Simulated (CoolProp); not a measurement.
The fluid at 298.15 K and 0.0101 MPa expands adiabatically to 0.00145 MPa with isentropic efficiency 1. The same conditions are run with several fluids, on thermodynamics alone (safety and materials aside).

The numbers come from the reference Helmholtz-energy equation of state of each fluid (R245ca: Zhou 2016; R1234ze(E): Thol 2016; R365MFC: Lemmon 2016; carbonyl sulfide: Lemmon 2006) in CoolProp.

```
fluid             work (kJ/kg)  final temperature (K)  final density (kg/m³)
----------------  ------------  ---------------------  ---------------------
R245ca                    33.4                  258.4                 0.0905
R1234ze(E)                   ?                      ?                      ?
R365MFC                   30.6                  265.7                      ?
carbonyl sulfide          65.7                  195.5                 0.0536
```

What belongs in the gaps?


- R1234ze(E), work (kJ/kg): 38.8
- R1234ze(E), final temperature (K): 251.6
- R1234ze(E), final density (kg/m³): 0.0791
- R365MFC, final density (kg/m³): 0.0973
